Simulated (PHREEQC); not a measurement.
PHREEQC input (Pitzer model, pitzer.dat):

```
SOLUTION 1
  temp 34
  units mol/kgw
  pH 7 charge
  Cl 7.5
  K 2.8
  S(6) 1.9
  Mg 1.9
  Li 4.7
END
```

Output:

```
Initial solution 1.

-----------------------------Solution composition------------------------------

	Elements           Molality       Moles

	Cl                7.500e+00   7.500e+00
	K                 2.800e+00   2.800e+00
	Li                4.700e+00   4.700e+00
	Mg                1.900e+00   1.900e+00
	S(6)              1.900e+00   1.900e+00

----------------------------Description of solution----------------------------

                                       pH  =   4.910      Charge balance
                                       pe  =   4.000
    Specific Conductance (µS/cm,  34°C)  = 188882
                        Density (g/cm³)  =   1.31578
                               Volume (L)  =   1.24390
                        Activity of water  =   0.502
                 Ionic strength (mol/kgw)  =   1.510e+01
                       Mass of water (kg)  =   1.000e+00
                 Total alkalinity (eq/kg)  =   7.401e-14
                       Temperature (°C)  =  34.00
                  Electrical balance (eq)  =   1.785e-12
 Percent error, 100*(Cat-|An|)/(Cat+|An|)  =   0.00
                               Iterations  =  17
                         Gamma iterations  =   7
                      Osmotic coefficient  =   2.03267
                         Density of water  =   0.99437
                                  Total H  = 1.110125e+02
                                  Total O  = 6.310625e+01

----------------------------Distribution of species----------------------------

                                                    MacInnes  MacInnes
                                MacInnes       Log       Log       Log    mole V
   Species          Molality    Activity  Molality  Activity     Gamma  cm³/mol

   H+              6.835e-08   1.230e-05    -7.165    -4.910     2.255      0.00
   OH-             3.455e-08   7.966e-10    -7.462    -9.099    -1.637     16.55
   H2O             5.551e+01   5.024e-01     1.744    -0.299     0.000     18.12
Cl            7.500e+00
   Cl-             7.500e+00   6.419e+00     0.875     0.807    -0.068     21.05
K             2.800e+00
   K+              2.800e+00   8.911e+00     0.447     0.950     0.503     15.62
Li            4.700e+00
   Li+             4.700e+00   1.920e+02     0.672     2.283     1.611     -0.06
Mg            1.900e+00
   Mg+2            1.900e+00   2.556e+02     0.279     2.408     2.129    -14.10
   MgOH+           2.891e-05   3.473e-05    -4.539    -4.459     0.080     (0)
S(6)          1.900e+00
   SO4-2           1.900e+00   2.051e-03     0.279    -2.688    -2.967     33.52
   HSO4-           2.887e-05   3.100e-06    -4.539    -5.509    -0.969     43.06

------------------------------Saturation indices-------------------------------

  Phase               SI** log IAP   log K(307 K,   1 atm)

  Arcanite          0.98     -0.79   -1.77  K2SO4
  Bischofite       -2.25      2.23    4.48  MgCl2:6H2O
  Brucite          -5.01    -15.79  -10.78  Mg(OH)2
  Carnallite       -0.46      3.99    4.45  KMgCl3:6H2O
  Epsomite         -0.59     -2.37   -1.79  MgSO4:7H2O
  H2O(g)           -1.58     -0.30    1.28  H2O
  Hexahydrite      -0.48     -2.07   -1.59  MgSO4:6H2O
  Kainite           0.77      0.58   -0.19  KMgClSO4:3H2O
  Kieserite        -0.15     -0.58   -0.43  MgSO4:H2O
  Leonhardite      -0.59     -1.48   -0.89  MgSO4:4H2O
  Leonite           1.71     -2.26   -3.98  K2Mg(SO4)2:4H2O
  MgCl2_2H2O      -10.40      3.42   13.83  MgCl2:2H2O
  MgCl2_4H2O       -3.97      2.83    6.80  MgCl2:4H2O
  Misenite        -29.87    -40.68  -10.81  K8H6(SO4)7
  Pentahydrite     -0.49     -1.78   -1.28  MgSO4:5H2O
  Schoenite         1.47     -2.86   -4.33  K2Mg(SO4)2:6H2O
  Sylvite           0.77      1.76    0.99  KCl

**For a gas, SI = log10(fugacity). Fugacity = pressure * phi / 1 atm.
  For ideal gases, phi = 1.
```

This is a speciation only: nothing precipitates in the calculation. The solution is supersaturated, for example in Sylvite, Arcanite, so a real one may precipitate; this is no full list. Complexes and solids missing from the database can't appear. Rows of some solids may be left out of the saturation table. The pe isn't typed and stays at its default of 4, so the indices of metals, sulfur and redox gases mean little. Solids whose constants lack an enthalpy keep their 25 °C log K in the table.
